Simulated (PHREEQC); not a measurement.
PHREEQC input (ion-association model, wateq4f.dat):

```
SOLUTION 1
  temp 25
  units mol/kgw
  pH 7 charge
  Br 0.014
  Na 0.014
  Se(4) 2.7e-05
  F 0.0004
END
```

Output:

```
Initial solution 1.

-----------------------------Solution composition------------------------------

	Elements           Molality       Moles

	Br                1.400e-02   1.400e-02
	F                 4.000e-04   4.000e-04
	Na                1.400e-02   1.400e-02
	Se(4)             2.700e-05   2.700e-05

----------------------------Description of solution----------------------------

                                       pH  =   3.547      Charge balance
                                       pe  =   4.000
                        Activity of water  =   1.000
                 Ionic strength (mol/kgw)  =   1.431e-02
                       Mass of water (kg)  =   1.000e+00
                 Total alkalinity (eq/kg)  =  -4.540e-04
                       Temperature (°C)  =  25.00
                  Electrical balance (eq)  =   9.605e-13
 Percent error, 100*(Cat-|An|)/(Cat+|An|)  =   0.00
                               Iterations  =   7
                                  Total H  = 1.110129e+02
                                  Total O  = 5.550630e+01

----------------------------Distribution of species----------------------------

                                               Log       Log       Log    mole V
   Species          Molality    Activity  Molality  Activity     Gamma  cm³/mol

   H+              3.150e-04   2.839e-04    -3.502    -3.547    -0.045      0.00
   OH-             3.988e-11   3.524e-11   -10.399   -10.453    -0.054     (0)
   H2O             5.551e+01   9.995e-01     1.744    -0.000     0.000     18.07
Br            1.400e-02
   Br-             1.400e-02   1.241e-02    -1.854    -1.906    -0.052     (0)
F             4.000e-04
   F-              2.893e-04   2.557e-04    -3.539    -3.592    -0.054     (0)
   HF              1.085e-04   1.089e-04    -3.964    -3.963     0.001     (0)
   NaF             1.823e-06   1.829e-06    -5.739    -5.738     0.001     (0)
   HF2-            1.209e-07   1.068e-07    -6.918    -6.971    -0.054     (0)
   H2F2            3.079e-08   3.090e-08    -7.512    -7.510     0.001     (0)
H(0)          1.137e-18
   H2              5.687e-19   5.706e-19   -18.245   -18.244     0.001     (0)
Na            1.400e-02
   Na+             1.400e-02   1.243e-02    -1.854    -1.906    -0.052     (0)
   NaF             1.823e-06   1.829e-06    -5.739    -5.738     0.001     (0)
O(0)          0.000e+00
   O2              0.000e+00   0.000e+00   -55.895   -55.893     0.001     (0)
Se(4)         2.700e-05
   HSeO3-          2.366e-05   2.098e-05    -4.626    -4.678    -0.052     (0)
   H2SeO3          3.338e-06   3.349e-06    -5.477    -5.475     0.001     (0)
   SeO3-2          3.783e-10   2.336e-10    -9.422    -9.631    -0.209     (0)

------------------------------Saturation indices-------------------------------

  Phase               SI** log IAP   log K(298 K,   1 atm)

  H2(g)           -15.09    -18.24   -3.15  H2
  H2O(g)           -1.51     -0.00    1.51  H2O
  O2(g)           -53.00    -55.89   -2.89  O2
  SeO2             -8.34    -16.72   -8.38  SeO2

**For a gas, SI = log10(fugacity). Fugacity = pressure * phi / 1 atm.
  For ideal gases, phi = 1.
```

This is a speciation only: nothing precipitates in the calculation. Rows of some solids may be left out of the saturation table. The pe isn't typed and stays at its default of 4, so the indices of metals, sulfur and redox gases mean little.
